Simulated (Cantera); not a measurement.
# Reactions in the system Fe-N-O

Standard-state values (1 bar) from the NASA 1993 polynomials, evaluated with Cantera. Values are per mole of reaction as written; species without (g) are pure solids or liquids, kept so even where they would boil at 1 bar.

N2(g) + 3 Fe2O3 ⇌ 2 Fe3O4 + N2O(g)

```json
[
 {"T (K)": "875", "ΔH° (kJ)": "325.9", "ΔS° (J/K)": "69.8", "ΔG° (kJ)": "264.9", "log10 K": "-15.81"},
 {"T (K)": "950", "ΔH° (kJ)": "324.2", "ΔS° (J/K)": "67.9", "ΔG° (kJ)": "259.7", "log10 K": "-14.28"},
 {"T (K)": "1025", "ΔH° (kJ)": "322.1", "ΔS° (J/K)": "65.7", "ΔG° (kJ)": "254.7", "log10 K": "-12.98"},
 {"T (K)": "1100", "ΔH° (kJ)": "320.6", "ΔS° (J/K)": "64.3", "ΔG° (kJ)": "249.9", "log10 K": "-11.86"},
 {"T (K)": "1175", "ΔH° (kJ)": "319.7", "ΔS° (J/K)": "63.6", "ΔG° (kJ)": "245.1", "log10 K": "-10.89"},
 {"T (K)": "1250", "ΔH° (kJ)": "319.3", "ΔS° (J/K)": "63.2", "ΔG° (kJ)": "240.3", "log10 K": "-10.04"},
 {"T (K)": "1325", "ΔH° (kJ)": "319.1", "ΔS° (J/K)": "63.0", "ΔG° (kJ)": "235.6", "log10 K": "-9.29"},
 {"T (K)": "1400", "ΔH° (kJ)": "319.1", "ΔS° (J/K)": "63.0", "ΔG° (kJ)": "230.8", "log10 K": "-8.61"}
]
```
